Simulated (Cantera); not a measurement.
**Sublimation and decomposition of ceramics: Al2O3 + N2**

Feed: 1 mol Al2O3, 0.17 mol N2.

These are equilibrium values from Cantera (NASA tables, ideal gas, pure condensed phases), not measurements of a reactor. Candidate condensed phases: Al, AlN, Al2O3; 16 gas species. Rates play no part.

Map the stable condensed phases over T = 1500, 1650, 1800, 1950, 2100, 2250, 2400, 2550, 2700, 2850, 3000 K and P in Pa = 1, 7.2, 52, 370, 2700, 19000, 140000, 1000000.


```
T in K \ P in Pa
               1     7.2      52     370    2700   19000  140000 1000000
   3000        A       A       A       B       B       B       B       B
   2850        A       A       A       B       B       B       B       B
   2700        A       A       B       B       B       B       B       B
   2550        A       B       B       B       B       B       B       B
   2400        B       B       B       B       B       B       B       B
   2250        B       B       B       B       B       B       B       B
   2100        B       B       B       B       B       B       B       B
   1950        B       B       B       B       B       B       B       B
   1800        B       B       B       B       B       B       B       B
   1650        B       B       B       B       B       B       B       B
   1500        B       B       B       B       B       B       B       B
```
A: gas only; B: Al2O3.
